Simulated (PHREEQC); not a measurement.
Predominance of Mn at 25 °C: total Mn 0.0007 mol/kgw, Br 0.012, Cl 0.034, in an inert sodium salt; pH is set by adding NaOH or an inert acid, and the ionic strength runs from 0.14 to 0.29 mol/kgw over the map. No CO2 enters from the air. The second axis is pe, inside the stability field of water, with full redox equilibrium. Solids allowed: Pyrochroite, Pyrolusite, Manganite, Hausmannite, Bixbyite. Others were left out.  Each point names the form that holds most of the Mn.

The numbers come from PHREEQC with the ion-association model, wateq4f.dat.

Q: At pe = 4, how does the predominant form change with pH (grid from 1 to 13, step 1)?

A: Mn+2 at pH 1 to 8; Hausmannite (solid) at pH 9 to 10; Bixbyite (solid) at pH 11 to 12; Pyrolusite (solid) at pH 13.

Q: At pe = -1, how does the predominant form change with pH (grid from 2 to 13, step 1)?

A: Mn+2 at pH 2 to 9; Hausmannite (solid) at pH 10 to 13.

Phases and species missing from the database can't appear, and slow reactions may keep a real system off this map.  Bromine and chlorine redox is not in the database.
